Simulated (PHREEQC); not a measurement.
PHREEQC input (ion-association model, wateq4f.dat):

```
SOLUTION_SPECIES
  PO4-3 + 3H+ = H3PO4  # constants of phreeqc.dat
    -log_k 21.721
    -delta_h -10.1 kJ
SOLUTION 1
  temp 25
  units mol/kgw
  pH 7 charge
  S(6) 0.22
  Na 0.2228
  P 0.0014
END
```

Output (species under 1e-10 mol/kgw left out):

```
Initial solution 1.

-----------------------------Solution composition------------------------------

	Elements           Molality       Moles

	Na                2.228e-01   2.228e-01
	P                 1.400e-03   1.400e-03
	S(6)              2.200e-01   2.200e-01

----------------------------Description of solution----------------------------

                                       pH  =   1.206      Charge balance
                                       pe  =   4.000
                        Activity of water  =   0.991
                 Ionic strength (mol/kgw)  =   3.530e-01
                       Mass of water (kg)  =   1.000e+00
                 Total alkalinity (eq/kg)  =  -2.186e-01
                       Temperature (°C)  =  25.00
                  Electrical balance (eq)  =  -3.053e-16
 Percent error, 100*(Cat-|An|)/(Cat+|An|)  =  -0.00
                               Iterations  =  11
                                  Total H  = 1.112338e+02
                                  Total O  = 5.639182e+01

----------------------------Distribution of species----------------------------

                                               Log       Log       Log    mole V
   Species          Molality    Activity  Molality  Activity     Gamma  cm³/mol

   H+              8.013e-02   6.221e-02    -1.096    -1.206    -0.110      0.00
   H2O             5.551e+01   9.914e-01     1.744    -0.004     0.000     18.07
Na            2.228e-01
   Na+             2.065e-01   1.483e-01    -0.685    -0.829    -0.144     (0)
   NaSO4-          1.634e-02   1.163e-02    -1.787    -1.934    -0.148     (0)
P             1.400e-03
   H3PO4           1.200e-03   1.302e-03    -2.921    -2.885     0.035     (0)
   H2PO4-          1.996e-04   1.421e-04    -3.700    -3.847    -0.148     (0)
   HPO4-2          5.825e-10   1.419e-10    -9.235    -9.848    -0.613     (0)
S(6)          2.200e-01
   HSO4-           1.373e-01   9.467e-02    -0.862    -1.024    -0.161     (0)
   SO4-2           6.640e-02   1.565e-02    -1.178    -1.805    -0.628     (0)
   NaSO4-          1.634e-02   1.163e-02    -1.787    -1.934    -0.148     (0)

------------------------------Saturation indices-------------------------------

  Phase               SI** log IAP   log K(298 K,   1 atm)

  H2(g)           -10.41    -13.56   -3.15  H2
  H2O(g)           -1.51     -0.00    1.51  H2O
  Mirabilite       -2.39     -3.50   -1.11  Na2SO4:10H2O
  O2(g)           -62.37    -65.26   -2.89  O2
  Thenardite       -3.28     -3.46   -0.18  Na2SO4

**For a gas, SI = log10(fugacity). Fugacity = pressure * phi / 1 atm.
  For ideal gases, phi = 1.
```

Precipitation was switched off in this run. Complexes and solids missing from the database can't appear. H3PO4, which wateq4f.dat lacks, is added to it with the constant of phreeqc.dat. Rows of some solids may be left out of the saturation table. The pe isn't typed and stays at its default of 4, so the indices of metals, sulfur and redox gases mean little.
